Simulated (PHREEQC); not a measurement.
PHREEQC input (Pitzer model, pitzer.dat):

```
SOLUTION 1
  temp 25
  units mol/kgw
  pH 7 charge
  Cl 6.54
  Ca 1.1
  Ba 0.12
  Li 4.1
END
```

Output (species under 1e-12 mol/kgw left out):

```
Initial solution 1.

-----------------------------Solution composition------------------------------

	Elements           Molality       Moles

	Ba                1.200e-01   1.200e-01
	Ca                1.100e+00   1.100e+00
	Cl                6.540e+00   6.540e+00
	Li                4.100e+00   4.100e+00

----------------------------Description of solution----------------------------

                                       pH  =   5.636      Charge balance
                                       pe  =   4.000
    Specific Conductance (µS/cm,  25°C)  = 192599
                        Density (g/cm³)  =   1.17793
                               Volume (L)  =   1.12136
                        Activity of water  =   0.679
                 Ionic strength (mol/kgw)  =   7.760e+00
                       Mass of water (kg)  =   1.000e+00
                 Total alkalinity (eq/kg)  =   3.513e-15
                       Temperature (°C)  =  25.00
                  Electrical balance (eq)  =   5.390e-14
 Percent error, 100*(Cat-|An|)/(Cat+|An|)  =   0.00
                               Iterations  =   9
                         Gamma iterations  =   5
                      Osmotic coefficient  =   1.81003
                         Density of water  =   0.99704
                                  Total H  = 1.110124e+02
                                  Total O  = 5.550622e+01

----------------------------Distribution of species----------------------------

                                                    MacInnes  MacInnes
                                MacInnes       Log       Log       Log    mole V
   Species          Molality    Activity  Molality  Activity     Gamma  cm³/mol

   OH-             1.457e-07   2.975e-09    -6.836    -8.527    -1.690      6.95
   H+              1.457e-07   2.311e-06    -6.836    -5.636     1.200      0.00
   H2O             5.551e+01   6.793e-01     1.744    -0.168     0.000     18.07
Ba            1.200e-01
   Ba+2            1.200e-01   1.802e-01    -0.921    -0.744     0.177     -4.59
Ca            1.100e+00
   Ca+2            1.100e+00   1.657e+01     0.041     1.219     1.178    -13.60
Cl            6.540e+00
   Cl-             6.540e+00   4.288e+00     0.816     0.632    -0.183     20.34
Li            4.100e+00
   Li+             4.100e+00   4.665e+01     0.613     1.669     1.056      0.22

------------------------------Saturation indices-------------------------------

  Phase               SI** log IAP   log K(298 K,   1 atm)

  H2O(g)           -1.67     -0.17    1.50  H2O
  Portlandite     -10.64    -15.83   -5.19  Ca(OH)2

**For a gas, SI = log10(fugacity). Fugacity = pressure * phi / 1 atm.
  For ideal gases, phi = 1.
```

No solid was allowed to form. Species that the database lacks are ignored. Rows of some solids may be left out of the saturation table. The pe isn't typed and stays at its default of 4, so the indices of metals, sulfur and redox gases mean little.
